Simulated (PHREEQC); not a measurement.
PHREEQC input (Pitzer model, pitzer.dat):

```
SOLUTION 1
  temp 25
  units mol/kgw
  pH 7 charge
  Cl 5.75
  Na 5.2
  Ba 0.075
  Mg 0.2
END
```

Output:

```
Initial solution 1.

-----------------------------Solution composition------------------------------

	Elements           Molality       Moles

	Ba                7.500e-02   7.500e-02
	Cl                5.750e+00   5.750e+00
	Mg                2.000e-01   2.000e-01
	Na                5.200e+00   5.200e+00

----------------------------Description of solution----------------------------

                                       pH  =   5.506      Charge balance
                                       pe  =   4.000
    Specific Conductance (µS/cm,  25°C)  = 230870
                        Density (g/cm³)  =   1.19401
                               Volume (L)  =   1.12106
                        Activity of water  =   0.774
                 Ionic strength (mol/kgw)  =   6.025e+00
                       Mass of water (kg)  =   1.000e+00
                 Total alkalinity (eq/kg)  =   1.790e-17
                       Temperature (°C)  =  25.00
                  Electrical balance (eq)  =   2.066e-14
 Percent error, 100*(Cat-|An|)/(Cat+|An|)  =   0.00
                               Iterations  =  12
                         Gamma iterations  =   5
                      Osmotic coefficient  =   1.26954
                         Density of water  =   0.99704
                                  Total H  = 1.110124e+02
                                  Total O  = 5.550622e+01

----------------------------Distribution of species----------------------------

                                                    MacInnes  MacInnes
                                MacInnes       Log       Log       Log    mole V
   Species          Molality    Activity  Molality  Activity     Gamma  cm³/mol

   H+              4.894e-07   3.119e-06    -6.310    -5.506     0.804      0.00
   OH-             8.763e-09   2.510e-09    -8.057    -8.600    -0.543      4.75
   H2O             5.551e+01   7.736e-01     1.744    -0.111     0.000     18.07
Ba            7.500e-02
   Ba+2            7.500e-02   4.400e-02    -1.125    -1.357    -0.232     -6.06
Cl            5.750e+00
   Cl-             5.750e+00   3.525e+00     0.760     0.547    -0.212     20.10
Mg            2.000e-01
   Mg+2            2.000e-01   8.616e-01    -0.699    -0.065     0.634    -17.76
   MgOH+           4.806e-07   3.317e-07    -6.318    -6.479    -0.161     (0)
Na            5.200e+00
   Na+             5.200e+00   7.965e+00     0.716     0.901     0.185      1.26

------------------------------Saturation indices-------------------------------

  Phase               SI** log IAP   log K(298 K,   1 atm)

  Bischofite       -4.23      0.36    4.59  MgCl2:6H2O
  Brucite          -6.39    -17.27  -10.88  Mg(OH)2
  H2O(g)           -1.61     -0.11    1.50  H2O
  Halite           -0.13      1.45    1.58  NaCl
  MgCl2_2H2O      -13.75      0.81   14.56  MgCl2:2H2O
  MgCl2_4H2O       -6.39      0.58    6.98  MgCl2:4H2O

**For a gas, SI = log10(fugacity). Fugacity = pressure * phi / 1 atm.
  For ideal gases, phi = 1.
```

This is a speciation only: nothing precipitates in the calculation. Species that the database lacks are ignored. Rows of some solids may be left out of the saturation table. The pe isn't typed and stays at its default of 4, so the indices of metals, sulfur and redox gases mean little.
